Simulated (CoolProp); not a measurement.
A single-stage vapour-compression cycle with R1234yf: evaporating at 299.15 K (dew point), condensing at 356.15 K (bubble point), superheat 2 K, subcooling 8 K, compressor efficiency 0.85, no pressure losses. Each further row changes one setting.

Model: reference Helmholtz-energy equation of state, Lemmon 2022, in CoolProp.

```
case                              cooling COP  pressure ratio  discharge temperature (K)  refrigerating effect (kJ/kg)  volumetric capacity (kJ/m³)
--------------------------------  -----------  --------------  -------------------------  ----------------------------  ---------------------------
as stated                                2.70            3.81                      360.5                          71.6                         2760
evaporating temperature 304.15 K         3.15            3.33                      360.6                          74.6                         3310
condensing temperature 351.15 K          3.24            3.44                      354.8                          80.1                         3090
subcooling 13 K                          3.04            3.81                      360.5                          80.6                         3100
superheat 12 K                           2.86            3.81                      367.7                          82.1                         2980
compressor efficiency 0.75               2.38            3.81                      362.4                          71.6                         2760
```
